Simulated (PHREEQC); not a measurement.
PHREEQC input (ion-association model, phreeqc.dat):

```
SOLUTION 1
  temp 60
  units mmol/kgw
  pH 7 charge
  Cl 12
  K 12
END
USE solution 1
INCREMENTAL_REACTIONS true
KINETICS 1
  Quartz
    -formula SiO2
    -m0 0.048
    -parms 21 1
  -steps 1000 580 930 1470 2330 3690 5800 9300 14700 23300 36900 58000 93000 147000 233000 369000
  -cvode true
EQUILIBRIUM_PHASES 1
  CO2(g) -3.4 10
  O2(g) -0.68 10
SELECTED_OUTPUT 1
  -reset false
  -pH true
  -pe true
  -ionic_strength true
  -water true
  -kinetic_reactants Quartz
  -totals C Cl K Si C(-4) C(4)
  -molalities H+ K+ H4SiO4 Cl- CO3-2 OH- O2 HCO3- CO2 (CO2)2
    H3SiO4- H2SiO4-2
  -saturation_indices Quartz Sylvite
PRINT
  -reset false
END
```

Selected output (columns that matter, 16 of 16 rows; time (s) added in front):

```
time (s)	pH	C	Si	m_H+	m_H4SiO4	m_OH-	m_HCO3-	si_Quartz	k_Quartz	dk_Quartz
1000	5.7285	8.5427e-06	9.2823e-10	2.0723e-06	9.28e-10	5.8354e-08	2.0137e-06	-5.5117	0.048	-9.2823e-10
1580	5.7285	8.5427e-06	1.4666e-09	2.0723e-06	1.4662e-09	5.8354e-08	2.0137e-06	-5.3131	0.048	-5.3837e-10
2510	5.7285	8.5427e-06	2.3298e-09	2.0723e-06	2.3293e-09	5.8354e-08	2.0137e-06	-5.1121	0.048	-8.6325e-10
3980	5.7285	8.5427e-06	3.6943e-09	2.0723e-06	3.6934e-09	5.8354e-08	2.0137e-06	-4.9119	0.048	-1.3645e-09
6310	5.7285	8.5427e-06	5.857e-09	2.0723e-06	5.8556e-09	5.8354e-08	2.0137e-06	-4.7117	0.048	-2.1627e-09
10000	5.7285	8.5427e-06	9.2821e-09	2.0723e-06	9.2799e-09	5.8354e-08	2.0137e-06	-4.5117	0.048	-3.425e-09
15800	5.7285	8.5427e-06	1.4666e-08	2.0723e-06	1.4662e-08	5.8354e-08	2.0137e-06	-4.3131	0.048	-5.3834e-09
25100	5.7285	8.5427e-06	2.3297e-08	2.0723e-06	2.3292e-08	5.8354e-08	2.0137e-06	-4.1121	0.048	-8.6318e-09
39800	5.7285	8.5427e-06	3.694e-08	2.0723e-06	3.6932e-08	5.8354e-08	2.0137e-06	-3.9119	0.048	-1.3643e-08
63100	5.7285	8.5427e-06	5.8564e-08	2.0723e-06	5.855e-08	5.8354e-08	2.0137e-06	-3.7118	0.048	-2.1623e-08
100000	5.7285	8.5427e-06	9.2804e-08	2.0723e-06	9.2782e-08	5.8354e-08	2.0137e-06	-3.5118	0.048	-3.424e-08
158000	5.7285	8.5427e-06	1.4661e-07	2.0723e-06	1.4658e-07	5.8353e-08	2.0137e-06	-3.3132	0.048	-5.3809e-08
251000	5.7285	8.5427e-06	2.3286e-07	2.0723e-06	2.3281e-07	5.8353e-08	2.0137e-06	-3.1123	0.048	-8.6252e-08
398000	5.7285	8.5427e-06	3.6914e-07	2.0724e-06	3.6905e-07	5.8353e-08	2.0137e-06	-2.9122	0.048	-1.3628e-07
631000	5.7285	8.5427e-06	5.8501e-07	2.0724e-06	5.8487e-07	5.8352e-08	2.0137e-06	-2.7122	0.047999	-2.1587e-07
1e+06	5.7285	8.5426e-06	9.2655e-07	2.0724e-06	9.2633e-07	5.8351e-08	2.0136e-06	-2.5125	0.047999	-3.4155e-07
```

Species that the database lacks are ignored. Constants without temperature data keep their 25 °C values here.
